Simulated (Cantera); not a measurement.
**Premixed flame**

A freely propagating, adiabatic, planar premixed flame of C₂H₄ : O₂ : N₂ = 1 : 2.14 : 8.06 (molar parts), equivalence ratio 1.4, unburnt at 648 K and 7.00 bar; mixture-averaged transport, grid criteria slope 0.08 and curve 0.16, no radiation.

Model: GRI-Mech 3.0 (53 species, 325 reactions), integrated in Cantera. GRI-Mech 3.0 was tuned for natural gas; its chemistry of ethylene as a main component is partial and can be far from experiment. Burning velocities carry a grid error of a few per cent, more on coarse grids.

```tsv
z (mm)	T (K)	u (m/s)	x C₂H₄	x O₂	x NO₂	x C₂H₆	x C₂H₂	x NO
-0.112	648	2.15	0.0892	0.191	<1e-8	<1e-8	1.35e-8	<1e-8
-0.0744	648	2.15	0.0891	0.191	<1e-8	4.48e-8	3.01e-7	<1e-8
-0.0558	651	2.16	0.0888	0.190	<1e-8	3.32e-7	1.98e-6	<1e-8
-0.0372	668	2.23	0.0879	0.188	3.94e-8	4.15e-6	2.07e-5	3.13e-8
-0.0186	886	3.02	0.0778	0.166	3.88e-7	0.000128	0.000472	7.91e-7
-0.00931	1273	4.43	0.0547	0.128	3.04e-7	0.000345	0.00193	3.69e-6
0	1710	6.09	0.0235	0.0807	9.30e-8	0.000181	0.00521	1.07e-5
0.00931	2022	7.32	0.00529	0.0447	2.44e-8	2.79e-5	0.00639	2.53e-5
0.0186	2203	8.01	0.000624	0.0230	1.30e-8	2.27e-6	0.00341	4.85e-5
0.0372	2327	8.45	3.04e-6	0.00652	1.51e-8	1.20e-8	0.000282	9.79e-5
0.0744	2380	8.59	<1e-8	0.00169	1.66e-8	<1e-8	1.80e-6	0.000142
0.149	2423	8.71	<1e-8	0.000812	1.48e-8	<1e-8	<1e-8	0.000161
0.298	2460	8.82	<1e-8	0.000381	1.21e-8	<1e-8	<1e-8	0.000172
```
x: mole fraction of selected species; z is measured from the peak of heat release.

```
Item                          Value
------------------------  ---------
laminar burning velocity   214 cm/s
thermal thickness         0.0372 mm
peak x(C₂H₆)               0.000347
peak x(C₂H₂)                0.00664
grid points                     145
```
